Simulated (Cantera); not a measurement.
## Dilute partial oxidation

An isothermal, constant-pressure homogeneous reactor starts with C2H4 : O2 : N2 = 0.028 : 0.027 : 1 (molar parts), at 1325 K and 0.800 bar.

Cantera simulation using GRI-Mech 3.0 (53 species, 325 reactions); the numbers are that mechanism's predictions, not measurements. GRI-Mech 3.0 was tuned for natural gas; its chemistry of ethylene as a main component is partial and can be far from experiment. The temperature is held fixed by assumption; the heat of reaction is taken as removed at once.

| t (s) | x C2H4 | x O2 | x C2H6 | x CH4 | x CH2O | x HO2 |
|---|---|---|---|---|---|---|
| 0.000200 | 0.0258 | 0.0250 | 3.86e-6 | 1.31e-5 | 0.000140 | 9.50e-5 |
| 0.000776 | 0.00862 | 0.00642 | 0.000312 | 0.00166 | 0.000233 | 1.08e-5 |
| 0.00301 | 0.00472 | 0.00241 | 0.000167 | 0.00250 | 4.91e-5 | 1.42e-6 |
| 0.0117 | 0.00232 | 0.000867 | 5.32e-5 | 0.00289 | 9.99e-6 | 2.16e-7 |
| 0.0454 | 0.00100 | 0.000315 | 1.61e-5 | 0.00302 | 2.21e-6 | 3.77e-8 |
| 0.176 | 0.000448 | 9.99e-5 | 4.67e-6 | 0.00307 | 5.15e-7 | 5.73e-9 |
| 0.684 | 0.000302 | 2.19e-5 | 1.23e-6 | 0.00308 | 1.06e-7 | 5.89e-10 |
| 2.65 | 0.000286 | 1.50e-6 | 5.27e-7 | 0.00309 | 1.24e-8 | 2.61e-11 |
| 10.3 | 0.000294 | 3.08e-10 | 4.74e-7 | 0.00308 | 5.55e-9 | <1e-12 |
| 40.0 | 0.000314 | <1e-12 | 4.52e-7 | 0.00307 | 5.23e-9 | <1e-12 |
x: mole fraction; the columns are a selection and need not sum to one.

Equilibrium at this temperature and pressure: C2H4 1.21e-6, O2 <1e-12, C2H6 1.86e-9, CH4 0.000243, CH2O 8.89e-10, HO2 <1e-12 (gas phase only).
